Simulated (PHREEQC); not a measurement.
Part of a PHREEQC output (ion-association model, phreeqc.dat) (species under 1e-09 mol/kgw left out):

```
Initial solution 1.

-----------------------------Solution composition------------------------------

	Elements           Molality       Moles

	F                 6.750e-02   6.750e-02
	K                 2.300e-03   2.300e-03
	P                 9.100e-05   9.100e-05
	Si                1.000e-02   1.000e-02

----------------------------Description of solution----------------------------

                                       pH  =   1.803      Charge balance
                                       pe  =   4.000
    Specific Conductance (µS/cm,  25°C)  = 5792
                        Density (g/cm³)  =   0.99818
                               Volume (L)  =   1.00351
                        Activity of water  =   0.999
                 Ionic strength (mol/kgw)  =   3.025e-02
                       Mass of water (kg)  =   1.000e+00
                 Total alkalinity (eq/kg)  =  -6.529e-02
                       Temperature (°C)  =  25.00
                  Electrical balance (eq)  =  -9.422e-11
 Percent error, 100*(Cat-|An|)/(Cat+|An|)  =  -0.00
                               Iterations  =  12
                                  Total H  = 1.110383e+02
                                  Total O  = 5.550680e+01

----------------------------Distribution of species----------------------------

                                               Log       Log       Log    mole V
   Species          Molality    Activity  Molality  Activity     Gamma  cm³/mol

   H+              1.801e-02   1.573e-02    -1.745    -1.803    -0.059      0.00
   H2O             5.551e+01   9.994e-01     1.744    -0.000     0.000     18.07
F             6.750e-02
   SiF6-2          9.945e-03   5.267e-03    -2.002    -2.278    -0.276     43.11
   HF              7.434e-03   7.486e-03    -2.129    -2.126     0.003     12.50
   F-              3.761e-04   3.172e-04    -3.425    -3.499    -0.074     -1.18
   HF2-            1.073e-05   9.111e-06    -4.969    -5.040    -0.071     22.20
K             2.300e-03
   K+              2.300e-03   1.942e-03    -2.638    -2.712    -0.073      9.13
P             9.100e-05
   H3PO4           6.034e-05   6.076e-05    -4.219    -4.216     0.003     47.41
   H2PO4-          3.066e-05   2.623e-05    -4.513    -4.581    -0.068     33.38
Si            1.000e-02
   SiF6-2          9.945e-03   5.267e-03    -2.002    -2.278    -0.276     43.11
   H4SiO4          5.519e-05   5.558e-05    -4.258    -4.255     0.003     52.08

------------------------------Saturation indices-------------------------------

  Phase               SI** log IAP   log K(298 K,   1 atm)

  Chalcedony       -0.70     -4.25   -3.55  SiO2
  H2(g)           -11.66    -14.76   -3.10  H2
  H2O(g)           -1.50     -0.00    1.50  H2O
  O2(g)           -59.98    -62.87   -2.89  O2
  Quartz           -0.27     -4.25   -3.98  SiO2
  SiO2(a)          -1.54     -4.25   -2.71  SiO2

**For a gas, SI = log10(fugacity). Fugacity = pressure * phi / 1 atm.
  For ideal gases, phi = 1.
```

### Question
What share of the F does its main species hold, and what mean charge does dissolved F carry?

### Answer
SiF6-2 holds 88 % of the F; over all its species the charge per F is -0.30.

Precipitation was switched off in this run. SiF6-2 is the database's only silicon fluoride. Rows of some solids may be left out of the saturation table. The pe isn't typed and stays at its default of 4, so the indices of metals, sulfur and redox gases mean little. The printed conductance leaves out ions that have no diffusion coefficient in the database.
